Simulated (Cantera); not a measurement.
Input (Python, Cantera) and output of one run.

```python
import numpy as np
import cantera as ct

gas_names = """
    C CCL CCL2 CCL3 CCL4 CH CHCL CHCL3 CH2 CH2CL2 CH3 CH3CL CH4 C2 C2CL2 C2CL4 C2CL6 C2H C2HCL
    C2H2,acetylene C2H2,vinylidene C2H3,vinyl C2H4 C2H5 C2H6 C3 C3H3,propargyl C3H4,allene C3H4,propyne
    C3H4,cyclo- C3H5,allyl C3H6,propylene C3H6,cyclo- C3H7,n-propyl C3H7,i-propyl C3H8 C4 C4H2
    C4H4,1,3-cyclo- C4H6,butadiene C4H6,2-butyne C4H6,cyclo- C4H8,1-butene C4H8,cis2-buten
    C4H8,tr2-butene C4H8,isobutene C4H8,cyclo- C4H9,n-butyl C4H9,i-butyl C4H9,s-butyl C4H9,t-butyl
    C4H10,isobutane C4H10,n-butane C5 C5H6,1,3cyclo- C5H8,cyclo- C5H10,1-pentene C5H10,cyclo-
    C5H11,pentyl C5H11,t-pentyl C5H12,n-pentane C5H12,i-pentane CH3C(CH3)2CH3 C6H2 C6H5,phenyl C6H6
    C6H10,cyclo- C6H12,1-hexene C6H12,cyclo- C6H13,n-hexyl C7H7,benzyl C7H8 C7H14,1-heptene
    C7H15,n-heptyl C7H16,n-heptane C8H8,styrene C8H10,ethylbenz C8H16,1-octene C8H17,n-octyl
    C8H18,isooctane C8H18,n-octane C9H19,n-nonyl C10H8,naphthale C10H21,n-decyl C12H9,o-bipheny
    C12H10,bipheny CL CL2 H HCL H2 Ti TiCL TiCL2 TiCL3 TiCL4
""".split()
cond_names = """
    C(gr) C6H6(L) C7H8(L) C8H18(L),n-octa Ti(a) Ti(b) Ti(L) TiC(s) TiC(L) TiCL2(s) TiCL3(s) TiCL4(L)
""".split()


def load(file, names, dense=False):
    # The tables refer to 1 bar. Condensed volumes are neglected.
    table = {s.name: s for s in ct.Species.list_from_file(file)}
    out = []
    for n in names:
        d = dict(table[n].input_data)
        d["thermo"] = dict(d["thermo"], **{"reference-pressure": 1e5})
        if dense:
            d["equation-of-state"] = {"model": "constant-volume", "density": "1e6 g/cm^3"}
        out.append(ct.Species.from_dict(d))
    return out


gas = ct.Solution(thermo="ideal-gas", species=load("nasa_gas.yaml", gas_names))
cond = {s.name: ct.Solution(thermo="fixed-stoichiometry", species=[s], name=s.name)
        for s in load("nasa_condensed.yaml", cond_names, dense=True)}
atoms = {
    'TiCl4': {'Ti': 1, 'CL': 4},
    'C3H8': {'C': 3, 'H': 8},
    'CH4': {'C': 1, 'H': 4},
}
top_T = {'C(gr)': 4500, 'TiCL2(s)': 1300, 'TiCL3(s)': 1000}  # K; cautious upper limits of use, not melting points


def equilibrate(T, P, feed):
    n = {}
    for name, mol in feed.items():
        for a, k in atoms[name].items():
            n[a] = n.get(a, 0.0) + k * mol
    gas.TPX = T, P, n
    mass = sum(n.values()) * gas.mean_molecular_weight
    gas.equilibrate("TP")
    valid = [c for c in cond.values() if c.min_temp <= T <= top_T.get(c.name, c.max_temp)]
    mix = ct.Mixture([(gas, mass / gas.mean_molecular_weight)] + [(c, 0.0) for c in valid])
    mix.T, mix.P = T, P
    mix.equilibrate("TP", solver="vcs", rtol=1e-11, max_steps=5000)
    return mix


results = []
T = 2048.15  # K
P = 15000  # Pa
for m in [0.11, 0.13, 0.16, 0.19, 0.22, 0.27, 0.32, 0.39, 0.47, 0.56, 0.67, 0.81, 0.97]:
    feed = {'TiCl4': 1, 'C3H8': m, 'CH4': 0.83}  # mol
    mix = equilibrate(T, P, feed)
    results.append((T, P, feed, dict(zip(mix.species_names, mix.species_moles))))

top = {s: max(r[3][s] / sum(r[3][g] for g in gas_names) for r in results) for s in gas_names}
cols = sorted((s for s in top if top[s] > 0.0001), key=lambda s: -top[s])[:7]
seen = [c for c in cond_names if any(r[3].get(c, 0) > 1e-12 for r in results)]
print("log10 of partial pressures in bar; condensed amounts in mol")
print(f"{'n(C3H8)':>10s}" + "".join(f"{s[:9]:>10s}" for s in cols + seen))
for T, P, feed, n in results:
    ng = sum(n[g] for g in gas_names)
    print(f"{feed['C3H8']:10.4g}" + "".join(f"{np.log10(max(n[s] / ng * P / 1e5, 1e-99)):10.3f}" for s in cols)
          + "".join(f"{n.get(c, 0):10.4g}" for c in seen))
```

Output:

```
log10 of partial pressures in bar; condensed amounts in mol
   n(C3H8)       HCL        H2     TiCL3     TiCL4     TiCL2        CL         H     C(gr)    TiC(s)
      0.11    -0.996    -1.518    -1.845    -2.743    -2.935    -3.017    -3.408    0.6056    0.5527
      0.13    -0.996    -1.501    -1.873    -2.781    -2.953    -3.026    -3.400    0.6472     0.571
      0.16    -0.998    -1.476    -1.914    -2.836    -2.981    -3.040    -3.387    0.7109    0.5972
      0.19    -1.000    -1.453    -1.955    -2.890    -3.008    -3.053    -3.376    0.7762    0.6217
      0.22    -1.002    -1.431    -1.995    -2.944    -3.035    -3.067    -3.365     0.843    0.6446
      0.27    -1.008    -1.398    -2.061    -3.032    -3.079    -3.089    -3.348    0.9577    0.6797
      0.32    -1.014    -1.368    -2.126    -3.118    -3.122    -3.110    -3.333     1.076     0.711
      0.39    -1.024    -1.329    -2.214    -3.235    -3.181    -3.140    -3.314     1.248    0.7491
      0.47    -1.037    -1.291    -2.310    -3.364    -3.245    -3.172    -3.295      1.45    0.7855
      0.56    -1.053    -1.254    -2.414    -3.503    -3.314    -3.206    -3.276     1.686     0.819
      0.67    -1.074    -1.215    -2.534    -3.663    -3.394    -3.246    -3.257     1.983    0.8513
      0.81    -1.101    -1.174    -2.676    -3.852    -3.489    -3.294    -3.237     2.371    0.8821
      0.97    -1.131    -1.136    -2.824    -4.050    -3.588    -3.343    -3.218     2.825    0.9074
```

These are equilibrium values from Cantera (NASA tables, ideal gas, pure condensed phases), not measurements of a reactor. The tables' values for TiCl2 are old estimates; treat these amounts as uncertain. TiC: taken at fixed stoichiometry.
